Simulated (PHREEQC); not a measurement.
**Metal-bearing waste water (model solution)**

Make-up at 25 °C: 9.6 mmol/kgw Al2(SO4)3, 0.91 mmol/kgw ZnCl2 and 19 mmol/kgw NaCl. Closed to the air; pH follows from the charge balance.

Model: ion-association model, phreeqc.dat, run in PHREEQC.

Q: Give the saturation index SI = log(IAP/K) of Al(OH)3(a) (Al(OH)3), Gibbsite (Al(OH)3), Halite (NaCl), before anything precipitates. Which could form?

A: Al(OH)3(a) -1.97; Gibbsite +0.72; Halite -5.17. Supersaturated: Gibbsite. (pH 3.98.)
